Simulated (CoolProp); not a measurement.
A single-stage vapour-compression cycle with the fluid: evaporating at 272.15 K (dew point), condensing at 295.15 K (bubble point), superheat 0 K, subcooling 0 K, compressor efficiency 0.85, no pressure losses. The same conditions are run with several fluids, on thermodynamics alone (safety and materials aside).

The numbers come from the reference Helmholtz-energy equation of state of each fluid (cyclopentane: Gedanitz 2015; R507A: Lemmon 2003; 1-butene: Lemmon 2005; R134a: Tillner-Roth 1994; R113: Marx 1992; R236FA: Pan 2012) in CoolProp. Blends and air are pseudo-pure fits.

```csv
fluid,cooling COP,pressure ratio,discharge temperature (K),refrigerating effect (kJ/kg),volumetric capacity (kJ/m³)
cyclopentane,9.50,2.77,308.1,384,163
R507A,8.49,1.96,299.7,130,4060
1-butene,9.24,2.19,300.1,336,1080
R134a,9.00,2.15,301.0,168,2340
R113,9.32,2.78,296.4,138,166
R236FA,8.99,2.38,295.2,131,957
```

The compression ends wet for: R236FA.
